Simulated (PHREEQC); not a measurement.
Part of a PHREEQC output (ion-association model, wateq4f.dat) (species under 1e-09 mol/kgw left out):

```
Initial solution 1.

-----------------------------Solution composition------------------------------

	Elements           Molality       Moles

	F                 1.930e-02   1.930e-02
	N(-3)             5.600e-03   5.600e-03

----------------------------Description of solution----------------------------

                                       pH  =   2.904      Charge balance
                                       pe  =   4.000
                        Activity of water  =   1.000
                 Ionic strength (mol/kgw)  =   6.950e-03
                       Mass of water (kg)  =   1.000e+00
                 Total alkalinity (eq/kg)  =  -1.370e-02
                       Temperature (°C)  =  25.00
                  Electrical balance (eq)  =   5.376e-13
 Percent error, 100*(Cat-|An|)/(Cat+|An|)  =   0.00
                               Iterations  =   7
                                  Total H  = 1.110485e+02
                                  Total O  = 5.550622e+01

----------------------------Distribution of species----------------------------

                                               Log       Log       Log    mole V
   Species          Molality    Activity  Molality  Activity     Gamma  cm³/mol

   H+              1.350e-03   1.248e-03    -2.870    -2.904    -0.034      0.00
   H2O             5.551e+01   9.996e-01     1.744    -0.000     0.000     18.07
F             1.930e-02
   HF              1.138e-02   1.140e-02    -1.944    -1.943     0.001     (0)
   F-              6.659e-03   6.090e-03    -2.177    -2.215    -0.039     (0)
   H2F2            3.382e-04   3.387e-04    -3.471    -3.470     0.001     (0)
   HF2-            2.913e-04   2.664e-04    -3.536    -3.574    -0.039     (0)
N(-3)         5.600e-03
   NH4+            5.600e-03   5.129e-03    -2.252    -2.290    -0.038     (0)
   NH3             2.341e-09   2.341e-09    -8.631    -8.631     0.000     (0)

------------------------------Saturation indices-------------------------------

  Phase               SI** log IAP   log K(298 K,   1 atm)

  H2(g)           -13.81    -16.96   -3.15  H2
  H2O(g)           -1.51     -0.00    1.51  H2O
  NH3(g)          -10.40     -8.63    1.77  NH3
  O2(g)           -55.57    -58.47   -2.89  O2

**For a gas, SI = log10(fugacity). Fugacity = pressure * phi / 1 atm.
  For ideal gases, phi = 1.
```

**Question.** What share of the F does its main species hold, and what mean charge does dissolved F carry?

**Answer.** HF holds 59 % of the F; over all its species the charge per F is -0.36.

Precipitation was switched off in this run. Complexes and solids missing from the database can't appear. Rows of some solids may be left out of the saturation table. The pe isn't typed and stays at its default of 4, so the indices of metals, sulfur and redox gases mean little.
